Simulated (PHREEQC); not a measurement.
PHREEQC input (ion-association model, phreeqc.dat):

```
SOLUTION 1
  temp 65
  units mmol/kgw
  pH 7 charge
  N(-3) 4.1
  Si 0.019
  C(4) 1 CO2(g) -3.4
END
```

Output (species under 1e-12 mol/kgw left out):

```
Initial solution 1.

-----------------------------Solution composition------------------------------

	Elements           Molality       Moles

	C(4)              1.168e-03   1.168e-03  Equilibrium with CO2(g)
	N(-3)             4.100e-03   4.100e-03
	Si                1.900e-05   1.900e-05

----------------------------Description of solution----------------------------

                                       pH  =   8.548      Charge balance
                                       pe  =   4.000
    Specific Conductance (µS/cm,  65°C)  = 312
                        Density (g/cm³)  =   0.98057
                               Volume (L)  =   1.01996
                        Activity of water  =   1.000
                 Ionic strength (mol/kgw)  =   1.278e-03
                       Mass of water (kg)  =   1.000e+00
                 Total alkalinity (eq/kg)  =   4.100e-03
                       Total CO2 (mol/kg)  =   1.168e-03
                       Temperature (°C)  =  65.00
                  Electrical balance (eq)  =   6.003e-17
 Percent error, 100*(Cat-|An|)/(Cat+|An|)  =   0.00
                               Iterations  =   6
                                  Total H  = 1.110272e+02
                                  Total O  = 5.550984e+01

----------------------------Distribution of species----------------------------

                                               Log       Log       Log    mole V
   Species          Molality    Activity  Molality  Activity     Gamma  cm³/mol

   OH-             4.638e-05   4.440e-05    -4.334    -4.353    -0.019     -4.08
   H+              2.948e-09   2.830e-09    -8.530    -8.548    -0.018      0.00
   H2O             5.551e+01   9.999e-01     1.744    -0.000     0.000     18.37
C(4)          1.168e-03
   HCO3-           1.129e-03   1.082e-03    -2.947    -2.966    -0.019     25.77
   CO3-2           3.328e-05   2.806e-05    -4.478    -4.552    -0.074     -6.75
   CO2             6.075e-06   6.077e-06    -5.216    -5.216     0.000     36.47
   (CO2)2          1.940e-12   1.941e-12   -11.712   -11.712     0.000     72.95
N(-3)         4.100e-03
   NH3             2.856e-03   2.857e-03    -2.544    -2.544     0.000     24.73
   NH4+            1.244e-03   1.191e-03    -2.905    -2.924    -0.019     18.18
Si            1.900e-05
   H4SiO4          1.635e-05   1.636e-05    -4.786    -4.786     0.000     49.88
   H3SiO4-         2.649e-06   2.537e-06    -5.577    -5.596    -0.019     27.84
   H2SiO4-2        5.659e-10   4.771e-10    -9.247    -9.321    -0.074     (0)

------------------------------Saturation indices-------------------------------

  Phase               SI** log IAP   log K(338 K,   1 atm)

  Chalcedony       -1.64     -4.79   -3.14  SiO2
  CO2(g)           -3.40     -5.22   -1.82  CO2	 Pressure   0.0 atm, phi 1.000
  H2(g)           -25.26    -28.40   -3.14  H2
  H2O(g)           -0.61     -0.00    0.61  H2O
  NH3(g)           -3.62     -2.54    1.08  NH3
  O2(g)           -21.12    -24.20   -3.08  O2
  Quartz           -1.33     -4.79   -3.46  SiO2
  SiO2(a)          -2.36     -4.79   -2.42  SiO2

**For a gas, SI = log10(fugacity). Fugacity = pressure * phi / 1 atm.
  For ideal gases, phi = 1.
```

Precipitation was switched off in this run. At this temperature some constants are extrapolated from 25 °C, and those without enthalpy data are left unchanged. Rows of some solids may be left out of the saturation table. The pe isn't typed and stays at its default of 4, so the indices of metals, sulfur and redox gases mean little. Solids whose constants lack an enthalpy keep their 25 °C log K in the table.
